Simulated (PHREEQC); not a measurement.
Model water analysis in mg/L, 95 °C, pH 6.22, pe 8.4:

| constituent | mg/L |
|---|---|
| Na | 0.468 |
| K | 0.0155 |
| Ca | 0.256 |
| Mg | 0.0511 |
| Cl | 0.289 |
| S(6) as SO4 | 0.199 |
| Alkalinity as HCO3 | 1.52 |
| Ba | 0.0681 |
| Cd | 0.0237 |

Cl is adjusted to close the charge balance.
Valence states are taken as typed.

Computed with PHREEQC (ion-association model, wateq4f.dat).

| quantity | before | after |
|---|---|---|
| ionic strength (mol/kgw) | 5.10e-5 | 5.04e-5 |
| CO2 (mol/kgw) | 3.72e-5 | 2.61e-6 |
| HCO3- (mol/kgw) | 2.47e-5 | 1.73e-5 |
| CaSO4 (mol/kgw) | 4.13e-9 | 4.13e-9 |
| MgSO4 (mol/kgw) | 4.04e-9 | 4.01e-9 |
| CaHCO3+ (mol/kgw) | 3.25e-9 | 2.28e-9 |
| SI of Barite (BaSO4) | -2.50 | -2.50 |
| SI of Otavite (CdCO3) | -3.13 | -2.32 |

Question: What was changed between the two runs?
(A) Na from 0.468 to 0.936 mg/L
(B) all concentrations times 4 at the same typed pH
(C) pH from 6.22 to 7.22 at the same alkalinity
(D) pH from 6.22 to 5.92 at the same alkalinity

Answer: C, pH from 6.22 to 7.22 at the same alkalinity

This is a speciation only: nothing precipitates in the calculation. Constants without temperature data keep their 25 °C values here.
